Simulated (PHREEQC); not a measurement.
A made-up water analysis in mg/L, 25 °C, pH 2.02, pe 12.2: Na 21.5; K 4.17; Ca 107; Mg 2.68; Cl 88.3; S(6) as SO4 1130; Ba 0.264; Cu(2) 2.95; Li 0.406; Zn 0.0833.

Na is adjusted to close the charge balance.
Valence states are taken as typed.

All values are PHREEQC results (ion-association model, phreeqc.dat), not measurements.

No solid was allowed to form.

### Question
Predict the ionic strength, specific conductance.

### Answer
ionic strength 0.0293 mol/kgw; specific conductance 5080 µS/cm.

### Question
In which forms is Li present?

### Answer
Li+ 98 %, LiSO4- 1.6 % of the Li.

Examples of supersaturated solids here: Barite. Others may be too.
